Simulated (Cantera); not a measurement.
Reactions in the system C-Cl-H-Ti

Cantera with NASA thermochemical tables; ideal gases at 1 bar, condensed phases pure. Values are per mole of reaction as written; species without (g) are pure solids or liquids, kept so even where they would boil at 1 bar. TiC: taken at fixed stoichiometry.

2 TiCl₂ + 9 C₃H₈(g) → 2 TiC + 12 C₂H₆(g) + CCl₄(g)

```json
[
 {"T (K)": "675", "ΔH° (kJ)": "487.5", "ΔS° (J/K)": "470.2", "ΔG° (kJ)": "170.1", "log10 K": "-13.16"},
 {"T (K)": "725", "ΔH° (kJ)": "484.7", "ΔS° (J/K)": "466.2", "ΔG° (kJ)": "146.7", "log10 K": "-10.57"},
 {"T (K)": "775", "ΔH° (kJ)": "481.8", "ΔS° (J/K)": "462.3", "ΔG° (kJ)": "123.5", "log10 K": "-8.32"},
 {"T (K)": "825", "ΔH° (kJ)": "478.9", "ΔS° (J/K)": "458.6", "ΔG° (kJ)": "100.5", "log10 K": "-6.36"},
 {"T (K)": "875", "ΔH° (kJ)": "475.8", "ΔS° (J/K)": "455.1", "ΔG° (kJ)": "77.6", "log10 K": "-4.63"}
]
```

CHCl₃(g) + Ti + H₂(g) → TiCl₃ + CH₃(g)

```tsv
T (K)	ΔH° (kJ)	ΔS° (J/K)	ΔG° (kJ)	log10 K
675	-468.4	-115.1	-390.7	30.23
725	-468.0	-114.6	-385.0	27.74
775	-467.7	-114.1	-379.2	25.56
825	-467.4	-113.7	-373.5	23.65
875	-467.0	-113.3	-367.9	21.96
```

5 C₂H₂(g) + 4 TiCl₃ → C₂H₆(g) + 4 TiC + 4 CHCl₃(g)

```tsv
T (K)	ΔH° (kJ)	ΔS° (J/K)	ΔG° (kJ)	log10 K
675	475.0	-144.9	572.8	-44.32
725	471.7	-149.6	580.1	-41.80
775	468.5	-153.8	587.7	-39.61
825	465.5	-157.7	595.5	-37.70
875	462.4	-161.2	603.5	-36.03
```

9 Cl₂(g) + 6 TiC + 2 CH₄(g) → 6 TiCl₃(g) + 4 C₂H₂(g)

```
T (K)  ΔH° (kJ)  ΔS° (J/K)  ΔG° (kJ)  log10 K
-----  --------  ---------  --------  -------
675     -1061.2      198.4   -1195.0    92.48
725     -1060.9      198.8   -1205.0    86.81
775     -1060.7      199.0   -1214.9    81.88
825     -1060.7      199.0   -1224.9    77.55
875     -1060.7      199.0   -1234.8    73.71
```
